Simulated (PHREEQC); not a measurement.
Make-up at 50 °C: 0.031 mol KH2PO4, 0.0022 mol NiSO4, 0.00047 mol K3PO4 and 0.018 mol HF per kg of water. Closed to the air; pH follows from the charge balance.

Equilibrium calculation in PHREEQC: ion-association model, wateq4f.dat.

Each row changes one thing in this solution. Precipitation was switched off in this run.

```
case                                   pH  ionic strength (mol/kgw)  H2PO4- (mol/kgw)  HF (mol/kgw)  F- (mol/kgw)  H3PO4 (mol/kgw)
-----------------------------------  ----  ------------------------  ----------------  ------------  ------------  ---------------
as made                              3.02                    0.0408            0.0273        0.0111       0.00597          0.00416
NiSO4 left out                       3.02                    0.0335            0.0273        0.0112       0.00595          0.00421
K3PO4 left out                       2.97                    0.0395            0.0265        0.0115       0.00555          0.00452
diluted 5-fold with water            3.20                   0.00878           0.00567       0.00205       0.00151         0.000624
temperature from 50 to 80 °C         3.19                    0.0402            0.0277        0.0120       0.00526          0.00373
0.00083 mol/kgw (CH3)4NCl added      3.02                    0.0416            0.0273        0.0111       0.00598          0.00416
KH2PO4 from 0.031 to 0.0155 mol/kgw  2.91                    0.0256            0.0133        0.0122       0.00490          0.00270
NiSO4 from 0.0022 to 0.011 mol/kgw   3.02                    0.0650            0.0274        0.0107       0.00605          0.00404
```

(CH3)4N+ isn't in the database: it is added as a free cation with an ion size of 4 Å. H3PO4, which wateq4f.dat lacks, is added to it with the constant of phreeqc.dat. Away from 25 °C the constants follow the database's enthalpies or fits; those with neither stay at their 25 °C values. The database has no phosphate complexes of Ni.
